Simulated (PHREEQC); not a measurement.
PHREEQC input (ion-association model, wateq4f.dat):

```
SOLUTION 1
  temp 25
  units mol/kgw
  pH 7 charge
  Cs 0.0022
  B 0.0022
  C(4) 4.5e-06
  K 9e-06
END
```

Output (species under 1e-12 mol/kgw left out):

```
Initial solution 1.

-----------------------------Solution composition------------------------------

	Elements           Molality       Moles

	B                 2.200e-03   2.200e-03
	C(4)              4.500e-06   4.500e-06
	Cs                2.200e-03   2.200e-03
	K                 9.000e-06   9.000e-06

----------------------------Description of solution----------------------------

                                       pH  =  10.251      Charge balance
                                       pe  =   4.000
                        Activity of water  =   1.000
                 Ionic strength (mol/kgw)  =   2.211e-03
                       Mass of water (kg)  =   1.000e+00
                 Total alkalinity (eq/kg)  =   2.209e-03
                       Total CO2 (mol/kg)  =   4.500e-06
                       Temperature (°C)  =  25.00
                  Electrical balance (eq)  =  -1.171e-12
 Percent error, 100*(Cat-|An|)/(Cat+|An|)  =  -0.00
                               Iterations  =   7
                                  Total H  = 1.110172e+02
                                  Total O  = 5.551302e+01

----------------------------Distribution of species----------------------------

                                               Log       Log       Log    mole V
   Species          Molality    Activity  Molality  Activity     Gamma  cm³/mol

   OH-             1.882e-04   1.786e-04    -3.725    -3.748    -0.023     (0)
   H+              5.883e-11   5.605e-11   -10.230   -10.251    -0.021      0.00
   H2O             5.551e+01   9.999e-01     1.744    -0.000     0.000     18.07
B             2.200e-03
   H2BO3-          2.014e-03   1.910e-03    -2.696    -2.719    -0.023     (0)
   H3BO3           1.859e-04   1.860e-04    -3.731    -3.730     0.000     (0)
C(4)          4.500e-06
   HCO3-           2.278e-06   2.165e-06    -5.642    -5.665    -0.022     (0)
   CO3-2           2.221e-06   1.812e-06    -5.653    -5.742    -0.089     (0)
   CO2             2.727e-10   2.729e-10    -9.564    -9.564     0.000     (0)
Cs            2.200e-03
   Cs+             2.200e-03   2.089e-03    -2.658    -2.680    -0.023     (0)
K             9.000e-06
   K+              9.000e-06   8.541e-06    -5.046    -5.068    -0.023     (0)

------------------------------Saturation indices-------------------------------

  Phase               SI** log IAP   log K(298 K,   1 atm)

  CO2(g)           -8.10     -9.56   -1.47  CO2
  H2(g)           -28.50    -31.65   -3.15  H2
  H2O(g)           -1.51     -0.00    1.51  H2O
  O2(g)           -26.18    -29.07   -2.89  O2

**For a gas, SI = log10(fugacity). Fugacity = pressure * phi / 1 atm.
  For ideal gases, phi = 1.
```

No solid was allowed to form. Species that the database lacks are ignored. Rows of some solids may be left out of the saturation table. The pe isn't typed and stays at its default of 4, so the indices of metals, sulfur and redox gases mean little.
